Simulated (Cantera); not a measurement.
Standard-state values (1 bar) from the NASA 1993 polynomials, evaluated with Cantera. Values are per mole of reaction as written; species without (g) are pure solids or liquids, kept so even where they would boil at 1 bar.

**Question.** Between 300 and 925 K, where is each reaction favourable under standard conditions?
- 2 Cr2N + 2 NH3(g) = 4 CrN + 3 H2(g)

**Answer.** 
- 2 Cr2N + 2 NH3(g) = 4 CrN + 3 H2(g): ΔG° is -134 kJ at 300 K and -174 kJ at 925 K; it stays negative (K > 1). ΔH° is -100 kJ and ΔS° 79 J/K at 925 K.
